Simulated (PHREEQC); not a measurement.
Part of a PHREEQC output (ion-association model, phreeqc.dat) (species under 1e-09 mol/kgw left out):

```
Initial solution 1.

-----------------------------Solution composition------------------------------

	Elements           Molality       Moles

	Cl                4.400e-02   4.400e-02
	Cu(2)             2.500e-03   2.500e-03
	Fe(3)             1.300e-02   1.300e-02
	S(6)              6.800e-02   6.800e-02

----------------------------Description of solution----------------------------

                                       pH  =   1.136      Charge balance
                                       pe  =   4.000
    Specific Conductance (µS/cm,  30°C)  = 35197
                        Density (g/cm³)  =   1.00201
                               Volume (L)  =   1.00709
                        Activity of water  =   0.997
                 Ionic strength (mol/kgw)  =   1.314e-01
                       Mass of water (kg)  =   1.000e+00
                 Total alkalinity (eq/kg)  =  -1.620e-01
                       Temperature (°C)  =  30.00
                  Electrical balance (eq)  =   5.204e-17
 Percent error, 100*(Cat-|An|)/(Cat+|An|)  =   0.00
                               Iterations  =  13
                                  Total H  = 1.111485e+02
                                  Total O  = 5.577826e+01

----------------------------Distribution of species----------------------------

                                               Log       Log       Log    mole V
   Species          Molality    Activity  Molality  Activity     Gamma  cm³/mol

   H+              8.993e-02   7.311e-02    -1.046    -1.136    -0.090      0.00
   H2O             5.551e+01   9.965e-01     1.744    -0.002     0.000     18.09
Cl            4.400e-02
   Cl-             4.346e-02   3.238e-02    -1.362    -1.490    -0.128     18.51
   FeCl+2          3.923e-04   1.338e-04    -3.406    -3.874    -0.467     (0)
   CuCl+           9.980e-05   7.463e-05    -4.001    -4.127    -0.126     -0.17
   FeCl2+          2.166e-05   1.656e-05    -4.664    -4.781    -0.117     (0)
   CuCl2           1.328e-06   1.368e-06    -5.877    -5.864     0.013     36.41
   FeCl3           5.200e-08   5.360e-08    -7.284    -7.271     0.013     (0)
Cu(2)         2.500e-03
   Cu+2            1.832e-03   6.732e-04    -2.737    -3.172    -0.435    -25.91
   CuSO4           5.673e-04   5.847e-04    -3.246    -3.233     0.013     13.67
   CuCl+           9.980e-05   7.463e-05    -4.001    -4.127    -0.126     -0.17
   CuCl2           1.328e-06   1.368e-06    -5.877    -5.864     0.013     36.41
Fe(3)         1.300e-02
   FeSO4+          7.703e-03   5.886e-03    -2.113    -2.230    -0.117     (0)
   FeHSO4+2        3.381e-03   1.155e-03    -2.471    -2.937    -0.466     (0)
   Fe+3            7.547e-04   1.171e-04    -3.122    -3.931    -0.809     (0)
   Fe(SO4)2-       7.061e-04   5.398e-04    -3.151    -3.268    -0.117     (0)
   FeCl+2          3.923e-04   1.338e-04    -3.406    -3.874    -0.467     (0)
   FeOH+2          4.036e-05   1.376e-05    -4.394    -4.861    -0.467     (0)
   FeCl2+          2.166e-05   1.656e-05    -4.664    -4.781    -0.117     (0)
   Fe2(OH)2+4      3.055e-07   4.162e-09    -6.515    -8.381    -1.866     (0)
   Fe(OH)2+        9.720e-08   7.486e-08    -7.012    -7.126    -0.113     (0)
   FeCl3           5.200e-08   5.360e-08    -7.284    -7.271     0.013     (0)
S(6)          6.800e-02
   HSO4-           4.273e-02   3.267e-02    -1.369    -1.486    -0.117     40.89
   SO4-2           1.220e-02   4.112e-03    -1.913    -2.386    -0.472     16.37
   FeSO4+          7.703e-03   5.886e-03    -2.113    -2.230    -0.117     (0)
   FeHSO4+2        3.381e-03   1.155e-03    -2.471    -2.937    -0.466     (0)
   Fe(SO4)2-       7.061e-04   5.398e-04    -3.151    -3.268    -0.117     (0)
   CuSO4           5.673e-04   5.847e-04    -3.246    -3.233     0.013     13.67

------------------------------Saturation indices-------------------------------

  Phase               SI** log IAP   log K(303 K,   1 atm)

  Fe(OH)3(a)       -5.42     -0.53    4.89  Fe(OH)3
  Goethite          0.65     -0.53   -1.18  FeOOH
  H2(g)           -10.33    -13.44   -3.11  H2
  H2O(g)           -1.38     -0.00    1.38  H2O
  Hematite          3.33     -1.05   -4.38  Fe2O3
  O2(g)           -60.98    -63.91   -2.93  O2

**For a gas, SI = log10(fugacity). Fugacity = pressure * phi / 1 atm.
  For ideal gases, phi = 1.
```

Problem. What share of the Cu does its main species hold, and what mean charge does dissolved Cu carry?

Solution. Cu+2 holds 73 % of the Cu; over all its species the charge per Cu is 1.51.

This is a speciation only: nothing precipitates in the calculation. The solution is supersaturated, for example in Hematite (slow to form), Goethite (slow to form), so a real one may precipitate; this is no full list. Species that the database lacks are ignored. Rows of some solids may be left out of the saturation table. The pe isn't typed and stays at its default of 4, so the indices of metals, sulfur and redox gases mean little. The printed conductance leaves out ions that have no diffusion coefficient in the database.
